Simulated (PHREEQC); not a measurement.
Model water analysis in mg/kgw, 75 °C, pH 7.31:

```
constituent         mg/kgw
------------------  ------
Na                    2380
K                      676
Ca                     278
Mg                     117
Cl                    4680
S(6) as SO4            593
Alkalinity as HCO3    14.2
Si as SiO2           0.964
Ba                    2.75
```

Valence states are taken as typed.

Model: Pitzer model, pitzer.dat, run in PHREEQC.

No solid was allowed to form.

### Question
Predict the specific conductance, density.

### Answer
specific conductance 34000 µS/cm; density 0.981 g/cm³.

### Question
In which forms is Si present?

### Answer
H4SiO4 98 %, H3SiO4- 1.7 % of the Si.

The solution is supersaturated, for example in Barite, so a real one may precipitate; this is no full list. At this temperature some constants are extrapolated from 25 °C, and those without enthalpy data are left unchanged.
